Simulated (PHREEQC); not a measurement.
A made-up water analysis in mmol/kgw, 25 °C, pH 6.5, pe 12.3: Na 0.00215; K 0.000539; Ca 0.000442; Mg 0.000117; Cl 0.000499; S(6) 0.000728; Alkalinity (meq/kgw) 0.00182; Br 1.97e-06; B 2.05e-05; Cu(2) 1.98e-05; Ba 9.63e-05; Cd 2.49e-05; Li 1.31e-06.

Valence states are taken as typed.

Model: ion-association model, phreeqc.dat, run in PHREEQC.

```tsv
quantity	before	after
HCO3- (mol/kgw)	2.10e-6	1.79e-6
CO2 (mol/kgw)	1.49e-6	4.01e-7
Cu+2 (mol/kgw)	1.60e-8	6.24e-9
Cu(OH)2 (mol/kgw)	3.30e-9	1.29e-8
CuOH+ (mol/kgw)	5.00e-10	6.19e-10
CO3-2 (mol/kgw)	3.14e-10	8.47e-10
SI of Barite (BaSO4)	-3.32	-3.32
SI of Otavite (CdCO3)	-5.02	-4.59
```

Task: Name the change that produced these shifts.
A) all concentrations times 2 at the same typed pH
B) K from 0.000539 to 0.000269 mmol/kgw
C) temperature from 25 to 30 °C at the same typed pH
D) Cl from 0.000499 to 0.000249 mmol/kgw
E) pH from 6.5 to 7 at the same alkalinity

Result: E, pH from 6.5 to 7 at the same alkalinity

Precipitation was switched off in this run. The database's constant for dissolved Cu(OH)2 is higher than later reviews accept.
